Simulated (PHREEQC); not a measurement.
Part of a PHREEQC output (ion-association model, phreeqc.dat) (species under 1e-09 mol/kgw left out):

```
Initial solution 1.

-----------------------------Solution composition------------------------------

	Elements           Molality       Moles

	B                 8.300e-06   8.300e-06
	F                 2.236e-03   2.236e-03
	N(-3)             1.100e-03   1.100e-03
	Si                5.200e-07   5.200e-07

----------------------------Description of solution----------------------------

                                       pH  =   3.813      Charge balance
                                       pe  =   4.000
    Specific Conductance (µS/cm,  88°C)  = 554
                        Density (g/cm³)  =   0.96668
                               Volume (L)  =   1.03454
                        Activity of water  =   1.000
                 Ionic strength (mol/kgw)  =   1.260e-03
                       Mass of water (kg)  =   1.000e+00
                 Total alkalinity (eq/kg)  =  -1.136e-03
                       Temperature (°C)  =  88.00
                  Electrical balance (eq)  =   9.751e-14
 Percent error, 100*(Cat-|An|)/(Cat+|An|)  =   0.00
                               Iterations  =   8
                                  Total H  = 1.110180e+02
                                  Total O  = 5.550624e+01

----------------------------Distribution of species----------------------------

                                               Log       Log       Log    mole V
   Species          Molality    Activity  Molality  Activity     Gamma  cm³/mol

   H+              1.605e-04   1.537e-04    -3.795    -3.813    -0.019      0.00
   OH-             2.471e-09   2.361e-09    -8.607    -8.627    -0.020     -5.08
   H2O             5.551e+01   9.999e-01     1.744    -0.000     0.000     18.64
B             8.300e-06
   H3BO3           8.146e-06   8.149e-06    -5.089    -5.089     0.000     41.98
   BF2(OH)2-       1.295e-07   1.237e-07    -6.888    -6.908    -0.020     (0)
   BF3OH-          1.010e-08   9.656e-09    -7.995    -8.015    -0.020     (0)
   BF4-            7.087e-09   6.772e-09    -8.150    -8.169    -0.020     (0)
   BF(OH)3-        7.018e-09   6.706e-09    -8.154    -8.174    -0.020     (0)
F             2.236e-03
   F-              1.255e-03   1.199e-03    -2.901    -2.921    -0.020     -3.16
   HF              9.707e-04   9.710e-04    -3.013    -3.013     0.000     14.00
   HF2-            5.081e-06   4.855e-06    -5.294    -5.314    -0.020     22.02
   BF2(OH)2-       1.295e-07   1.237e-07    -6.888    -6.908    -0.020     (0)
   BF3OH-          1.010e-08   9.656e-09    -7.995    -8.015    -0.020     (0)
   BF4-            7.087e-09   6.772e-09    -8.150    -8.169    -0.020     (0)
   BF(OH)3-        7.018e-09   6.706e-09    -8.154    -8.174    -0.020     (0)
N(-3)         1.100e-03
   NH4+            1.100e-03   1.050e-03    -2.959    -2.979    -0.020     17.66
   NH3             1.486e-07   1.487e-07    -6.828    -6.828     0.000     24.05
Si            5.200e-07
   H4SiO4          5.200e-07   5.201e-07    -6.284    -6.284     0.000     49.14

------------------------------Saturation indices-------------------------------

  Phase               SI** log IAP   log K(361 K,   1 atm)

  Chalcedony       -3.34     -6.28   -2.95  SiO2
  H2(g)           -15.88    -19.00   -3.12  H2
  H2O(g)           -0.20     -0.00    0.20  H2O
  NH3(g)           -7.58     -6.83    0.75  NH3
  O2(g)           -34.48    -37.59   -3.11  O2
  Quartz           -3.07     -6.28   -3.21  SiO2
  SiO2(a)          -4.00     -6.28   -2.28  SiO2

**For a gas, SI = log10(fugacity). Fugacity = pressure * phi / 1 atm.
  For ideal gases, phi = 1.
```

**Question.** What share of the B does its main species hold, and what mean charge does dissolved B carry?

**Answer.** H3BO3 holds 98 % of the B; over all its species the charge per B is -0.02.

Precipitation was switched off in this run. Species that the database lacks are ignored. At this temperature some constants are extrapolated from 25 °C, and those without enthalpy data are left unchanged. SiF6-2 is the database's only silicon fluoride. Real BF4- forms and hydrolyses slowly; the run takes it at equilibrium. Rows of some solids may be left out of the saturation table. The pe isn't typed and stays at its default of 4, so the indices of metals, sulfur and redox gases mean little. Solids whose constants lack an enthalpy keep their 25 °C log K in the table.
